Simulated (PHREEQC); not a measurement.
PHREEQC input (ion-association model, wateq4f.dat):

```
SOLUTION 1
  temp 80
  units mol/kgw
  pH 7 charge
  S(6) 0.0043
  Mn(2) 0.0043
  Cl 0.150085
  Ni 0.075
  Na 8.5e-05
END
```

Output:

```
Initial solution 1.

-----------------------------Solution composition------------------------------

	Elements           Molality       Moles

	Cl                1.501e-01   1.501e-01
	Mn(2)             4.300e-03   4.300e-03
	Na                8.500e-05   8.500e-05
	Ni                7.500e-02   7.500e-02
	S(6)              4.300e-03   4.300e-03

----------------------------Description of solution----------------------------

                                       pH  =   5.121      Charge balance
                                       pe  =   4.000
                        Activity of water  =   0.996
                 Ionic strength (mol/kgw)  =   2.156e-01
                       Mass of water (kg)  =   1.000e+00
                 Total alkalinity (eq/kg)  =  -6.799e-17
                       Temperature (°C)  =  80.00
                  Electrical balance (eq)  =   4.380e-17
 Percent error, 100*(Cat-|An|)/(Cat+|An|)  =   0.00
                               Iterations  =   7
                                  Total H  = 1.110125e+02
                                  Total O  = 5.552343e+01

----------------------------Distribution of species----------------------------

                                               Log       Log       Log    mole V
   Species          Molality    Activity  Molality  Activity     Gamma  cm³/mol

   H+              9.754e-06   7.574e-06    -5.011    -5.121    -0.110      0.00
   OH-             4.766e-08   3.214e-08    -7.322    -7.493    -0.171     (0)
   H2O             5.551e+01   9.962e-01     1.744    -0.002     0.000     18.54
Cl            1.501e-01
   Cl-             1.409e-01   9.573e-02    -0.851    -1.019    -0.168     (0)
   NiCl+           5.822e-03   4.177e-03    -2.235    -2.379    -0.144     (0)
   NiCl2           1.382e-03   1.452e-03    -2.860    -2.838     0.022     (0)
   MnCl+           5.524e-04   3.924e-04    -3.258    -3.406    -0.149     (0)
   MnCl2           1.560e-05   1.640e-05    -4.807    -4.785     0.022     (0)
   MnCl3-          6.087e-07   4.323e-07    -6.216    -6.364    -0.149     (0)
H(0)          4.867e-22
   H2              2.434e-22   2.557e-22   -21.614   -21.592     0.022     (0)
Mn(2)         4.300e-03
   Mn+2            3.539e-03   1.006e-03    -2.451    -2.997    -0.546     (0)
   MnCl+           5.524e-04   3.924e-04    -3.258    -3.406    -0.149     (0)
   MnSO4           1.923e-04   2.021e-04    -3.716    -3.694     0.022     (0)
   MnCl2           1.560e-05   1.640e-05    -4.807    -4.785     0.022     (0)
   MnCl3-          6.087e-07   4.323e-07    -6.216    -6.364    -0.149     (0)
   MnOH+           2.109e-07   1.498e-07    -6.676    -6.824    -0.149     (0)
   Mn(OH)3-        5.110e-23   3.629e-23   -22.292   -22.440    -0.149     (0)
Na            8.500e-05
   Na+             8.474e-05   6.044e-05    -4.072    -4.219    -0.147     (0)
   NaSO4-          2.636e-07   1.894e-07    -6.579    -6.723    -0.144     (0)
Ni            7.500e-02
   Ni+2            6.555e-02   1.737e-02    -1.183    -1.760    -0.577     (0)
   NiCl+           5.822e-03   4.177e-03    -2.235    -2.379    -0.144     (0)
   NiSO4           2.239e-03   2.353e-03    -2.650    -2.628     0.022     (0)
   NiCl2           1.382e-03   1.452e-03    -2.860    -2.838     0.022     (0)
   NiOH+           1.151e-05   8.255e-06    -4.939    -5.083    -0.144     (0)
   Ni(SO4)2-2      1.489e-07   3.946e-08    -6.827    -7.404    -0.577     (0)
   Ni(OH)2         2.860e-11   3.006e-11   -10.544   -10.522     0.022     (0)
   Ni(OH)3-        5.511e-17   3.954e-17   -16.259   -16.403    -0.144     (0)
O(0)          1.164e-34
   O2              5.821e-35   6.118e-35   -34.235   -34.213     0.022     (0)
S(6)          4.300e-03
   NiSO4           2.239e-03   2.353e-03    -2.650    -2.628     0.022     (0)
   SO4-2           1.866e-03   4.658e-04    -2.729    -3.332    -0.603     (0)
   MnSO4           1.923e-04   2.021e-04    -3.716    -3.694     0.022     (0)
   HSO4-           2.010e-06   1.405e-06    -5.697    -5.852    -0.155     (0)
   NaSO4-          2.636e-07   1.894e-07    -6.579    -6.723    -0.144     (0)
   Ni(SO4)2-2      1.489e-07   3.946e-08    -6.827    -7.404    -0.577     (0)

------------------------------Saturation indices-------------------------------

  Phase               SI** log IAP   log K(353 K,   1 atm)

  Birnessite      -18.12     25.48   43.60  MnO2
  Bunsenite        -1.24      8.48    9.72  NiO
  H2(g)           -18.24    -21.59   -3.35  H2
  H2O(g)           -0.31     -0.00    0.31  H2O
  Halite           -6.92     -5.24    1.69  NaCl
  Hausmannite      -9.57     39.97   49.54  Mn3O4
  Manganite        -8.98     16.36   25.34  MnOOH
  Mirabilite      -12.84    -11.79    1.05  Na2SO4:10H2O
  MnCl2:4H2O       -9.74     -5.04    4.69  MnCl2:4H2O
  MnSO4            -7.23     -6.33    0.90  MnSO4
  Morenosite       -3.08     -5.10   -2.02  NiSO4:7H2O
  Ni(OH)2          -5.80      8.48   14.28  Ni(OH)2
  Ni4(OH)6SO4     -11.66     20.34   32.00  Ni4(OH)6SO4
  Nsutite         -17.08     25.48   42.56  MnO2
  O2(g)           -31.11    -34.21   -3.11  O2
  Pyrochroite      -7.96      7.24   15.20  Mn(OH)2
  Pyrolusite       -8.47     25.48   33.95  MnO2
  Retgersite       -3.19     -5.10   -1.91  NiSO4:6H2O
  Thenardite      -11.52    -11.77   -0.24  Na2SO4

**For a gas, SI = log10(fugacity). Fugacity = pressure * phi / 1 atm.
  For ideal gases, phi = 1.
```

Precipitation was switched off in this run. Complexes and solids missing from the database can't appear. Away from 25 °C the constants follow the database's enthalpies or fits; those with neither stay at their 25 °C values. Rows of some solids may be left out of the saturation table. The pe isn't typed and stays at its default of 4, so the indices of metals, sulfur and redox gases mean little. Solids whose constants lack an enthalpy keep their 25 °C log K in the table.
